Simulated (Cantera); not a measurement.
Cantera run:

```python
import numpy as np
import cantera as ct

gas_names = """
    H2O2 H2O B2O3
""".split()
cond_names = """
    B(b) B(L)
""".split()


# ... load() reads the species with a 1 bar reference pressure and builds the phases ...
species = {s.name: s for s in load("nasa_gas.yaml", gas_names) + load("nasa_condensed.yaml", cond_names)}
# Each term lists the table entries of one substance; the one whose range holds T is used.
reactions = {
    '3 H2O2(g) + 2 B = 3 H2O(g) + B2O3(g)':
        [(-3, ['H2O2']), (-2, ['B(b)', 'B(L)']), (3, ['H2O']), (1, ['B2O3'])],
}


def pick(names, T):
    return next(species[n] for n in names if species[n].thermo.min_temp <= T <= species[n].thermo.max_temp)


results = []
for label, terms in reactions.items():
    print(label)
    print("     T/K   dH/kJ  dS/(J/K)   dG/kJ   log10 K")
    for T in [725, 750, 775, 800, 825]:
        used = [(nu, pick(names, T)) for nu, names in terms]
        dH = sum(nu * s.thermo.h(T) for nu, s in used) / 1e6
        dS = sum(nu * s.thermo.s(T) for nu, s in used) / 1e3
        dG = dH - T * dS / 1e3
        logK = -dG * 1e6 / (ct.gas_constant * T * np.log(10))
        results.append((label, T, dH, dS, dG, logK, [s.name for _, s in used]))
        print(f"{T:8g} {dH:8.1f} {dS:8.1f} {dG:8.1f} {logK:8.2f}")
```

It prints:

```
3 H2O2(g) + 2 B = 3 H2O(g) + B2O3(g)
     T/K   dH/kJ  dS/(J/K)   dG/kJ   log10 K
     725  -1152.9    136.4  -1251.8    90.18
     750  -1153.2    135.9  -1255.2    87.42
     775  -1153.6    135.5  -1258.6    84.82
     800  -1153.9    135.0  -1261.9    82.39
     825  -1154.3    134.5  -1265.3    80.11
```

Standard-state values (1 bar) from the NASA 1993 polynomials, evaluated with Cantera. Condensed species are held in their standard states even where they would react or evaporate.
